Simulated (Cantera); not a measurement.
Standard-state values (1 bar) from the NASA 1993 polynomials, evaluated with Cantera. Values are per mole of reaction as written; species without (g) are pure solids or liquids, kept so even where they would boil at 1 bar. NbO: taken at fixed stoichiometry.

2 NO2(g) + 4 NbO → N2(g) + 4 NbO2, with ΔH° = -1569.5 kJ and ΔS° = -254.8 J/K at 300 K.

### Question
How far is the shortcut ΔG° ≈ ΔH°(300 K) − T·ΔS°(300 K) from the full temperature-dependent value at 1050, 1150, 1250, 1350, 1450, 1550, 1650, 1750, 1850, 1950, 2050 K?

### Answer
```json
[
 {"T (K)": "1050", "shortcut (kJ)": "-1302.0", "full (kJ)": "-1320.3", "difference (kJ)": "18.2", "difference in log10 K": "-0.91"},
 {"T (K)": "1150", "shortcut (kJ)": "-1276.6", "full (kJ)": "-1300.8", "difference (kJ)": "24.2", "difference in log10 K": "-1.10"},
 {"T (K)": "1250", "shortcut (kJ)": "-1251.1", "full (kJ)": "-1282.5", "difference (kJ)": "31.4", "difference in log10 K": "-1.31"},
 {"T (K)": "1350", "shortcut (kJ)": "-1225.6", "full (kJ)": "-1264.6", "difference (kJ)": "39.0", "difference in log10 K": "-1.51"},
 {"T (K)": "1450", "shortcut (kJ)": "-1200.1", "full (kJ)": "-1247.0", "difference (kJ)": "46.9", "difference in log10 K": "-1.69"},
 {"T (K)": "1550", "shortcut (kJ)": "-1174.7", "full (kJ)": "-1229.6", "difference (kJ)": "54.9", "difference in log10 K": "-1.85"},
 {"T (K)": "1650", "shortcut (kJ)": "-1149.2", "full (kJ)": "-1212.4", "difference (kJ)": "63.2", "difference in log10 K": "-2.00"},
 {"T (K)": "1750", "shortcut (kJ)": "-1123.7", "full (kJ)": "-1195.3", "difference (kJ)": "71.6", "difference in log10 K": "-2.14"},
 {"T (K)": "1850", "shortcut (kJ)": "-1098.2", "full (kJ)": "-1178.3", "difference (kJ)": "80.1", "difference in log10 K": "-2.26"},
 {"T (K)": "1950", "shortcut (kJ)": "-1072.8", "full (kJ)": "-1161.4", "difference (kJ)": "88.7", "difference in log10 K": "-2.37"},
 {"T (K)": "2050", "shortcut (kJ)": "-1047.3", "full (kJ)": "-1144.6", "difference (kJ)": "97.3", "difference in log10 K": "-2.48"}
]
```
The shortcut ignores the heat-capacity change of the reaction.
